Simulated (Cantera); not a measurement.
Cantera with NASA thermochemical tables; ideal gases at 1 bar, condensed phases pure. Values are per mole of reaction as written; species without (g) are pure solids or liquids, kept so even where they would boil at 1 bar.

Between 1323 and 1823 K, where is each reaction favourable under standard conditions?
- 4 CrN + 2 OH(g) → 2 Cr2N + 2 NO(g) + H2(g)


- 4 CrN + 2 OH(g) → 2 Cr2N + 2 NO(g) + H2(g): ΔG° is 117 kJ at 1323 K and 39 kJ at 1823 K; it stays positive (K < 1). ΔH° is 330 kJ and ΔS° 160 J/K at 1823 K.
